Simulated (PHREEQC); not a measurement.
Predominance of Pb at 25 °C: total Pb 3e-06 mol/kgw, in an inert sodium salt; pH is set by adding NaOH or an inert acid, and the ionic strength runs from 0.0010 to 0.53 mol/kgw over the map. No CO2 enters from the air. The second axis is log10 of total S(6) in mol/kgw; Pb is present as Pb, under 0.21 atm of O2. Only these solids could form: Litharge, Anglesite, Larnakite.  Each point names the form that holds most of the Pb.

The numbers come from PHREEQC with the ion-association model, wateq4f.dat.

```
log total S(6) | pH from 1 to 9 in steps of 0.67
  -0.9 | ABBBBBBBBBBCC
  -1.4 | ABBBBBBBBBCCC
  -1.9 | AABBBBBBBBCCC
  -2.4 | AAAAAAAAAACCC
  -2.9 | AAAAAAAAAACCC
  -3.4 | AAAAAAAAAAACC
  -3.9 | AAAAAAAAAAADD
  -4.4 | AAAAAAAAAAADD
  -4.9 | AAAAAAAAAAADD
  -5.4 | AAAAAAAAAAADD
  -5.9 | AAAAAAAAAAADD
  -6.4 | AAAAAAAAAAADD
  -6.9 | AAAAAAAAAAADD
```

Key: A = Pb+2, B = PbSO4 (aq), C = Larnakite (solid), D = PbOH+.

Phases and species missing from the database can't appear, and slow reactions may keep a real system off this map.
